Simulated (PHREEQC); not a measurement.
PHREEQC input (ion-association model, wateq4f.dat):

```
SOLUTION_MASTER_SPECIES
  Tma  Tma+  0  Tma  74.145  # tetramethylammonium, taken as a free cation
SOLUTION_SPECIES
  Tma+ = Tma+
    -log_k 0
    -gamma 4.0 0
SOLUTION 1
  temp 40
  units mmol/kgw
  pH 7 charge
  F 8.1
  Li 8.1
  Cl 2.1
  Tma 2.1
  Se(6) 0.15
  Na 0.3
  C(4) 1 CO2(g) -3.5
END
```

Output:

```
Initial solution 1.

-----------------------------Solution composition------------------------------

	Elements           Molality       Moles

	C(4)              1.562e-05   1.562e-05  Equilibrium with CO2(g)
	Cl                2.100e-03   2.100e-03
	F                 8.100e-03   8.100e-03
	Li                8.100e-03   8.100e-03
	Na                3.000e-04   3.000e-04
	Se(6)             1.500e-04   1.500e-04
	Tma               2.100e-03   2.100e-03

----------------------------Description of solution----------------------------

                                       pH  =   6.287      Charge balance
                                       pe  =   4.000
                        Activity of water  =   1.000
                 Ionic strength (mol/kgw)  =   1.065e-02
                       Mass of water (kg)  =   1.000e+00
                 Total alkalinity (eq/kg)  =   9.765e-15
                       Total CO2 (mol/kg)  =   1.562e-05
                       Temperature (°C)  =  40.00
                  Electrical balance (eq)  =  -1.040e-12
 Percent error, 100*(Cat-|An|)/(Cat+|An|)  =  -0.00
                               Iterations  =   7
                                  Total H  = 1.110124e+02
                                  Total O  = 5.550686e+01

----------------------------Distribution of species----------------------------

                                               Log       Log       Log    mole V
   Species          Molality    Activity  Molality  Activity     Gamma  cm³/mol

   H+              5.676e-07   5.161e-07    -6.246    -6.287    -0.041      0.00
   OH-             6.200e-08   5.547e-08    -7.208    -7.256    -0.048     (0)
   H2O             5.551e+01   9.996e-01     1.744    -0.000     0.000     18.16
C(4)          1.562e-05
   HCO3-           8.138e-06   7.325e-06    -5.090    -5.135    -0.046     (0)
   CO2             7.482e-06   7.500e-06    -5.126    -5.125     0.001     (0)
   CO3-2           1.297e-09   8.520e-10    -8.887    -9.070    -0.183     (0)
   NaHCO3          1.103e-09   1.105e-09    -8.958    -8.956     0.001     (0)
   NaCO3-          9.720e-12   8.750e-12   -11.012   -11.058    -0.046     (0)
Cl            2.100e-03
   Cl-             2.100e-03   1.880e-03    -2.678    -2.726    -0.048     (0)
F             8.100e-03
   F-              8.091e-03   7.239e-03    -2.092    -2.140    -0.048     (0)
   HF              7.380e-06   7.399e-06    -5.132    -5.131     0.001     (0)
   NaF             1.115e-06   1.118e-06    -5.953    -5.952     0.001     (0)
   HF2-            2.513e-07   2.248e-07    -6.600    -6.648    -0.048     (0)
   H2F2            8.160e-11   8.180e-11   -10.088   -10.087     0.001     (0)
H(0)          3.263e-24
   H2              1.631e-24   1.635e-24   -23.787   -23.786     0.001     (0)
Li            8.100e-03
   Li+             8.100e-03   7.305e-03    -2.092    -2.136    -0.045     (0)
Na            3.000e-04
   Na+             2.989e-04   2.684e-04    -3.524    -3.571    -0.047     (0)
   NaF             1.115e-06   1.118e-06    -5.953    -5.952     0.001     (0)
   NaHCO3          1.103e-09   1.105e-09    -8.958    -8.956     0.001     (0)
   NaCO3-          9.720e-12   8.750e-12   -11.012   -11.058    -0.046     (0)
O(0)          0.000e+00
   O2              0.000e+00   0.000e+00   -40.200   -40.199     0.001     (0)
Se(6)         1.500e-04
   SeO4-2          1.500e-04   9.698e-05    -3.824    -4.013    -0.189     (0)
   HSeO4-          3.794e-09   3.402e-09    -8.421    -8.468    -0.047     (0)
Tma           2.100e-03
   Tma+            2.100e-03   1.882e-03    -2.678    -2.725    -0.048     (0)

------------------------------Saturation indices-------------------------------

  Phase               SI** log IAP   log K(313 K,   1 atm)

  CO2(g)           -3.50     -5.12   -1.62  CO2
  H2(g)           -20.57    -23.79   -3.21  H2
  H2O(g)           -1.14     -0.00    1.14  H2O
  Halite           -7.91     -6.30    1.61  NaCl
  Nahcolite        -8.29     -8.71   -0.42  NaHCO3
  Natron          -15.46    -16.21   -0.76  Na2CO3:10H2O
  O2(g)           -37.21    -40.20   -2.98  O2
  Thermonatrite   -16.24    -16.21    0.03  Na2CO3:H2O
  Trona           -23.49    -24.92   -1.43  NaHCO3:Na2CO3:2H2O

**For a gas, SI = log10(fugacity). Fugacity = pressure * phi / 1 atm.
  For ideal gases, phi = 1.
```

This is a speciation only: nothing precipitates in the calculation. (CH3)4N+ isn't in the database: it is added as a free cation with an ion size of 4 Å. Away from 25 °C the constants follow the database's enthalpies or fits; those with neither stay at their 25 °C values. Rows of some solids may be left out of the saturation table. The pe isn't typed and stays at its default of 4, so the indices of metals, sulfur and redox gases mean little. Solids whose constants lack an enthalpy keep their 25 °C log K in the table.
